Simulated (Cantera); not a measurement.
Cantera run, input and output.

```python
import numpy as np
import cantera as ct

gas = ct.Solution("gri30.yaml")
gas.TPX = 450, 101325, {'CH4': 1, 'O2': 1.33, 'N2': 5.01}
flame = ct.FreeFlame(gas, width=0.04)
flame.set_refine_criteria(ratio=3, slope=0.08, curve=0.16)
flame.transport_model = "mixture-averaged"
flame.solve(loglevel=0, auto=True)
flame.transport_model = "multicomponent"
flame.soret_enabled = False
flame.solve(loglevel=0, refine_grid=True)
z, T = flame.grid, flame.T
thick = (T[-1] - T[0]) / np.gradient(T, z).max()
show = ['CH4', 'O2', 'C2H6', 'H2O2', 'CH2O', 'C2H']
print(f"laminar burning velocity  {flame.velocity[0] * 100:.3f} cm/s")
print(f"burnt temperature         {T[-1]:.1f} K")
print(f"thermal thickness         {thick * 1e3:.4f} mm")
print(f"grid points               {len(z)}")
z0 = z[flame.heat_release_rate.argmax()]
print(f"{'z/mm':>9s}{'T/K':>9s}{'u/(m/s)':>9s}" + "".join(f"{s:>11s}" for s in show))
rows = []
for k in (-3, -2, -1.5, -1, -0.5, -0.25, 0, 0.25, 0.5, 1, 2, 4, 8):
    zz = z0 + k * thick
    rows.append([k * thick, np.interp(zz, z, T), np.interp(zz, z, flame.velocity),
                 *(np.interp(zz, z, flame.X[gas.species_index(s)]) for s in show)])
    print(f"{rows[-1][0] * 1e3:9.3f}{rows[-1][1]:9.1f}{rows[-1][2]:9.3f}" + "".join(f"{x:11.3e}" for x in rows[-1][3:]))
```

Result:

```
laminar burning velocity  24.013 cm/s
burnt temperature         2002.9 K
thermal thickness         0.9635 mm
grid points               120
     z/mm      T/K  u/(m/s)        CH4         O2       C2H6       H2O2       CH2O        C2H
   -2.891    450.9    0.242  1.356e-01  1.804e-01  1.200e-07  2.748e-08  2.140e-07  1.397e-20
   -1.927    456.6    0.246  1.345e-01  1.789e-01  1.393e-06  2.145e-07  2.219e-06 -1.401e-19
   -1.445    479.4    0.260  1.320e-01  1.762e-01  1.080e-05  1.054e-06  1.509e-05  5.048e-19
   -0.964    602.3    0.332  1.221e-01  1.653e-01  1.204e-04  5.633e-06  1.358e-04 -9.036e-17
   -0.482   1049.2    0.593  8.464e-02  1.215e-01  1.051e-03  1.391e-05  7.793e-04  1.877e-11
   -0.241   1416.4    0.812  5.000e-02  7.793e-02  1.563e-03  5.158e-06  8.928e-04  6.272e-09
    0.000   1756.5    1.019  1.733e-02  3.141e-02  4.135e-04  9.118e-07  3.720e-04  3.293e-07
    0.241   1919.4    1.119  4.855e-03  8.419e-03  3.121e-05  2.045e-07  1.055e-04  1.081e-06
    0.482   1971.2    1.149  2.168e-03  2.274e-03  4.869e-06  4.657e-08  3.805e-05  9.720e-07
    0.964   1997.5    1.164  1.135e-03  2.683e-04  6.614e-07  5.159e-09  1.077e-05  5.113e-07
    1.927   2005.9    1.168  7.937e-04  1.612e-05  1.354e-07  5.545e-10  3.819e-06  2.265e-07
    3.854   2006.9    1.170  5.846e-04  6.415e-07  4.480e-08  2.040e-10  1.951e-06  1.129e-07
    7.708   2005.3    1.170  3.561e-04  3.187e-07  1.498e-08  1.723e-10  1.057e-06  5.225e-08
```

Detailed kinetics in Cantera: GRI-Mech 3.0 (53 species, 325 reactions). Burning velocities carry a grid error of a few per cent, more on coarse grids.
